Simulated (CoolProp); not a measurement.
A simple Rankine cycle with isopentane: condensing at 290.15 K, boiler at 1.17 MPa, turbine inlet 401.9 K, turbine efficiency 0.65, pump efficiency 0.6, no recuperator. Each further row changes one setting.

Model: reference Helmholtz-energy equation of state, Lemmon 2006, in CoolProp. It is a short technical equation, of lower accuracy than the large ones.

| case | thermal efficiency (%) | net work (kJ/kg) | heat in (kJ/kg) | turbine exit temperature (K) | volume ratio over the turbine |
|---|---|---|---|---|---|
| as stated | ___ | 67.4 | 525 | 350.1 | 19.0 |
| turbine inlet 421.9 K | 12.7 | 73.0 | 575 | 372.4 | 18.2 |
| condensing temperature 282.15 K | 13.8 | 74.9 | 543 | ___ | ___ |
| boiler pressure 0.819 MPa | 11.6 | 62.5 | ___ | 360.0 | 12.4 |
| turbine efficiency 0.55 | 10.8 | 56.6 | 525 | 355.7 | 19.3 |

Question: Fill in the missing entries.

Answer: 
- as stated, thermal efficiency (%): 12.8
- condensing temperature 282.15 K, turbine exit temperature (K): 345.8
- condensing temperature 282.15 K, volume ratio over the turbine: 25.7
- boiler pressure 0.819 MPa, heat in (kJ/kg): 540
